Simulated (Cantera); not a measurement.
Cantera with NASA thermochemical tables; ideal gases at 1 bar, condensed phases pure. Values are per mole of reaction as written; species without (g) are pure solids or liquids, kept so even where they would boil at 1 bar. NbO: taken at fixed stoichiometry.

H2O2(g) + 2 NbO ⇌ 2 NbO2(g) + H2(g), with ΔH° = 575.6 kJ and ΔS° = 349.9 J/K at 300 K.

**Question.** How far is the shortcut ΔG° ≈ ΔH°(300 K) − T·ΔS°(300 K) from the full temperature-dependent value at 1248, 1398, 1548, 1698, 1848, 1998, 2148 K?

**Answer.** 
```json
[
 {"T (K)": "1248", "shortcut (kJ)": "139.0", "full (kJ)": "149.9", "difference (kJ)": "-10.9", "difference in log10 K": "0.45"},
 {"T (K)": "1398", "shortcut (kJ)": "86.5", "full (kJ)": "101.0", "difference (kJ)": "-14.5", "difference in log10 K": "0.54"},
 {"T (K)": "1548", "shortcut (kJ)": "34.0", "full (kJ)": "52.8", "difference (kJ)": "-18.7", "difference in log10 K": "0.63"},
 {"T (K)": "1698", "shortcut (kJ)": "-18.5", "full (kJ)": "5.0", "difference (kJ)": "-23.5", "difference in log10 K": "0.72"},
 {"T (K)": "1848", "shortcut (kJ)": "-70.9", "full (kJ)": "-42.2", "difference (kJ)": "-28.7", "difference in log10 K": "0.81"},
 {"T (K)": "1998", "shortcut (kJ)": "-123.4", "full (kJ)": "-88.9", "difference (kJ)": "-34.5", "difference in log10 K": "0.90"},
 {"T (K)": "2148", "shortcut (kJ)": "-175.9", "full (kJ)": "-135.1", "difference (kJ)": "-40.8", "difference in log10 K": "0.99"}
]
```
The shortcut ignores the heat-capacity change of the reaction.
